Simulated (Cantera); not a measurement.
Thermodynamics of silicon oxide and oxynitride deposition, feed Si2H6 + H2O + CO2

A closed system holds: 1 mol Si2H6, a varied amount of H2O, 0.23 mol CO2, held at 0.398 Torr.

Method: chemical equilibrium by Gibbs-energy minimisation in Cantera with the NASA 1993 tables (ideal gas, pure condensed phases). Candidate condensed phases: C, C6H6, C7H8, C8H18, H2O, Si, SiC, SiO2; 123 gas species. The feed counts by its element totals alone. Mutual solubility and eutectic melting of coexisting phases are not modelled. The tables hold silica as quartz up to 1696 K and as liquid above; real silica turns to tridymite and cristobalite and melts near 1996 K. The numbers say what is thermodynamically allowed, not how fast it happens.

### Question
Map the stable condensed phases over T = 627, 677, 727, 777, 827, 877, 927, 977, 1027, 1077, 1127, 1177, 1227, 1277 °C and n(H2O) in mol = 0.32, 0.59, 1.1, 1.9, 3.4, 6.2, 11, 20.

### Answer
```
T in °C \ n(H2O) in mol
         0.32 0.59  1.1  1.9  3.4  6.2   11   20
   1277     A    A    A    B    B    B    B    B
   1227     A    A    A    B    B    B    B    B
   1177     A    A    A    C    B    B    B    B
   1127     D    D    D    D    B    B    B    B
   1077     D    D    D    D    C    B    B    B
   1027     D    D    D    D    C    B    B    B
    977     D    D    D    D    C    B    B    B
    927     D    D    D    D    C    B    B    B
    877     D    D    D    D    C    B    B    B
    827     D    D    D    D    E    B    B    B
    777     D    D    D    D    E    B    B    B
    727     D    D    D    D    E    B    B    B
    677     D    D    D    D    E    B    B    B
    627     D    D    D    D    E    B    B    B
```
A: Si + SiC; B: SiO2; C: SiC + SiO2; D: Si + SiC + SiO2; E: C + SiC + SiO2.
